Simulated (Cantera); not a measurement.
## Thermodynamics of silicon etching in halogen gases, feed Si + Br2 + H2

A closed system holds: 1 mol Si, 5.3 mol Br2, a varied amount of H2, equilibrated at 1427 °C and 0.100 bar.

Cantera equilibrium calculation (NASA polynomials, part measured and part estimated; ideal gas, pure solids and liquids). Candidate condensed phases: Br2, Si; 19 gas species. The tables' values for SiBr3 are old estimates; treat these amounts as uncertain. Equilibrium is a limit: real reactors are often held back by kinetics, nucleation or transport.

```tsv
n(H2) (mol)	x HBr	x Br	x SiBr4	x Br2	x SiBr2	x H2	x SiBr3
0.17	0.0481	0.722	0.132	0.0887	0.00340	2.56e-6	0.00658
0.25	0.0704	0.704	0.131	0.0844	0.00355	5.76e-6	0.00670
0.37	0.104	0.678	0.129	0.0783	0.00379	1.34e-5	0.00688
0.55	0.152	0.639	0.127	0.0695	0.00420	3.28e-5	0.00719
0.81	0.222	0.584	0.124	0.0579	0.00492	8.30e-5	0.00769
1.2	0.322	0.501	0.119	0.0427	0.00641	0.000238	0.00860
1.8	0.468	0.376	0.110	0.0241	0.0104	0.000890	0.0105
2.7	0.654	0.210	0.0833	0.00748	0.0255	0.00560	0.0143
3.9	0.759	0.0878	0.0342	0.00131	0.0599	0.0431	0.0141
```
x: gas mole fraction; nothing condenses.

From 0.17 mol H2 to 3.9 mol H2 nothing is condensed. The main Si-bearing gas is SiBr4 at 0.17 mol H2 and SiBr2 at 3.9 mol H2.
